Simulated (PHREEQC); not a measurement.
PHREEQC input (ion-association model, phreeqc.dat):

```
SOLUTION_MASTER_SPECIES
  Tma  Tma+  0  Tma  74.145  # tetramethylammonium, taken as a free cation
SOLUTION_SPECIES
  Tma+ = Tma+
    -log_k 0
    -gamma 4.0 0
SOLUTION 1
  temp 85
  units mol/kgw
  pH 7 charge
  F 0.14568
  Tma 0.0046
  Si 0.00018
  N(-3) 0.00036
END
```

Output (species under 1e-12 mol/kgw left out):

```
Initial solution 1.

-----------------------------Solution composition------------------------------

	Elements           Molality       Moles

	F                 1.457e-01   1.457e-01
	N(-3)             3.600e-04   3.600e-04
	Si                1.800e-04   1.800e-04
	Tma               4.600e-03   4.600e-03

----------------------------Description of solution----------------------------

                                       pH  =   2.324      Charge balance
                                       pe  =   4.000
    Specific Conductance (µS/cm,  85°C)  = 5449
                        Density (g/cm³)  =   0.96997
                               Volume (L)  =   1.03432
                        Activity of water  =   0.997
                 Ionic strength (mol/kgw)  =   1.040e-02
                       Mass of water (kg)  =   1.000e+00
                 Total alkalinity (eq/kg)  =  -1.407e-01
                       Temperature (°C)  =  85.00
                  Electrical balance (eq)  =  -1.545e-14
 Percent error, 100*(Cat-|An|)/(Cat+|An|)  =  -0.00
                               Iterations  =  14
                                  Total H  = 1.111539e+02
                                  Total O  = 5.550622e+01

----------------------------Distribution of species----------------------------

                                               Log       Log       Log    mole V
   Species          Molality    Activity  Molality  Activity     Gamma  cm³/mol

   H+              5.256e-03   4.739e-03    -2.279    -2.324    -0.045      0.00
   OH-             7.608e-11   6.740e-11   -10.119   -10.171    -0.053     -4.79
   H2O             5.551e+01   9.974e-01     1.744    -0.001     0.000     18.60
F             1.457e-01
   HF              1.312e-01   1.315e-01    -0.882    -0.881     0.001     13.97
   F-              6.343e-03   5.620e-03    -2.198    -2.250    -0.053     -2.86
   HF2-            3.512e-03   3.118e-03    -2.454    -2.506    -0.052     22.23
   SiF6-2          1.800e-04   1.133e-04    -3.745    -3.946    -0.201     42.02
N(-3)         3.600e-04
   NH4+            3.600e-04   3.177e-04    -3.444    -3.498    -0.054     17.85
   NH3             1.262e-09   1.265e-09    -8.899    -8.898     0.001     24.17
Si            1.800e-04
   SiF6-2          1.800e-04   1.133e-04    -3.745    -3.946    -0.201     42.02
   H4SiO4          4.615e-10   4.627e-10    -9.336    -9.335     0.001     49.23
Tma           4.600e-03
   Tma+            4.600e-03   4.083e-03    -2.337    -2.389    -0.052     (0)

------------------------------Saturation indices-------------------------------

  Phase               SI** log IAP   log K(358 K,   1 atm)

  Chalcedony       -6.36     -9.33   -2.97  SiO2
  H2(g)           -12.89    -16.01   -3.12  H2
  H2O(g)           -0.25     -0.00    0.25  H2O
  NH3(g)           -9.69     -8.90    0.79  NH3
  O2(g)           -41.12    -44.23   -3.11  O2
  Quartz           -6.09     -9.33   -3.24  SiO2
  SiO2(a)          -7.03     -9.33   -2.30  SiO2

**For a gas, SI = log10(fugacity). Fugacity = pressure * phi / 1 atm.
  For ideal gases, phi = 1.
```

Precipitation was switched off in this run. Complexes and solids missing from the database can't appear. (CH3)4N+ isn't in the database: it is added as a free cation with an ion size of 4 Å. Away from 25 °C the constants follow the database's enthalpies or fits; those with neither stay at their 25 °C values. SiF6-2 is the database's only silicon fluoride. Rows of some solids may be left out of the saturation table. The pe isn't typed and stays at its default of 4, so the indices of metals, sulfur and redox gases mean little. The printed conductance leaves out ions that have no diffusion coefficient in the database. Solids whose constants lack an enthalpy keep their 25 °C log K in the table.
